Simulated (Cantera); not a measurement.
Standard-state values (1 bar) from the NASA 1993 polynomials, evaluated with Cantera. Values are per mole of reaction as written; species without (g) are pure solids or liquids, kept so even where they would boil at 1 bar. VO: taken at fixed stoichiometry.

a) 2 V + O2(g) = 2 VO
b) 0.6667 Cr + O2(g) = 0.6667 CrO3(g)
c) 4 Al + O2(g) = 2 Al2O(g)
d) Zr + O2(g) = ZrO2(g)
e) 2 Si + O2(g) = 2 SiO(g)
f) Ta + O2(g) = TaO2(g)
g) 4 Li + O2(g) = 2 Li2O

Q: Order these by ΔG° at 1200 K, most negative first.

A: g (-877 kJ), a (-656 kJ), c (-481 kJ), e (-407 kJ), d (-316 kJ), f (-235 kJ), b (-140 kJ)
